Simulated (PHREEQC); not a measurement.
Solution A (0.001 mol/kgw Pb(BF4)2 and 3.3e-05 mol/kgw Zn(NO3)2) is mixed with solution B (180 mmol/kgw KH2PO4, 49 mmol/kgw NaF and 19 mmol/kgw KCl) at 25 °C; shares are by mass of water, 1 kg in all. Oxygen is held at 0.21 atm. No CO2 enters from the air. Nothing may precipitate in this run.

Model: ion-association model, wateq4f.dat, run in PHREEQC.

```json
[
 {"share of solution B": "0", "pH": "3.07", "Zn+2 (mol/kgw)": "3.24e-5", "Pb+2 (mol/kgw)": "0.000975", "H3BO3 (mol/kgw)": "0.000903", "BF4- (mol/kgw)": "0.000851"},
 {"share of solution B": "0.1", "pH": "3.69", "Zn+2 (mol/kgw)": "2.83e-5", "Pb+2 (mol/kgw)": "0.000816", "H3BO3 (mol/kgw)": "0.000595", "BF4- (mol/kgw)": "0.000843"},
 {"share of solution B": "0.2", "pH": "3.97", "Zn+2 (mol/kgw)": "2.45e-5", "Pb+2 (mol/kgw)": "0.000687", "H3BO3 (mol/kgw)": "0.000458", "BF4- (mol/kgw)": "0.000745"},
 {"share of solution B": "0.4", "pH": "4.30", "Zn+2 (mol/kgw)": "1.77e-5", "Pb+2 (mol/kgw)": "0.000471", "H3BO3 (mol/kgw)": "0.000299", "BF4- (mol/kgw)": "0.000527"},
 {"share of solution B": "0.5", "pH": "4.41", "Zn+2 (mol/kgw)": "1.45e-5", "Pb+2 (mol/kgw)": "0.000378", "H3BO3 (mol/kgw)": "0.000237", "BF4- (mol/kgw)": "0.000427"},
 {"share of solution B": "0.6", "pH": "4.49", "Zn+2 (mol/kgw)": "1.15e-5", "Pb+2 (mol/kgw)": "0.000291", "H3BO3 (mol/kgw)": "0.000179", "BF4- (mol/kgw)": "0.000336"},
 {"share of solution B": "0.8", "pH": "4.61", "Zn+2 (mol/kgw)": "5.59e-6", "Pb+2 (mol/kgw)": "0.000135", "H3BO3 (mol/kgw)": "7.58e-5", "BF4- (mol/kgw)": "0.000171"},
 {"share of solution B": "0.9", "pH": "4.65", "Zn+2 (mol/kgw)": "2.77e-6", "Pb+2 (mol/kgw)": "6.51e-5", "H3BO3 (mol/kgw)": "3.35e-5", "BF4- (mol/kgw)": "8.88e-5"},
 {"share of solution B": "1", "pH": "4.68", "Zn+2 (mol/kgw)": "0", "Pb+2 (mol/kgw)": "0", "H3BO3 (mol/kgw)": "0", "BF4- (mol/kgw)": "0"}
]
```

Along this series the solution becomes supersaturated in solids that the run did not let form, among them PbF2, Matlockite, Clpyromorphite, Hxypyromorphite. H3PO4, which wateq4f.dat lacks, is added to it with the constant of phreeqc.dat. Real BF4- forms and hydrolyses slowly; the run takes it at equilibrium. The database has no phosphate complexes of Pb, Zn.
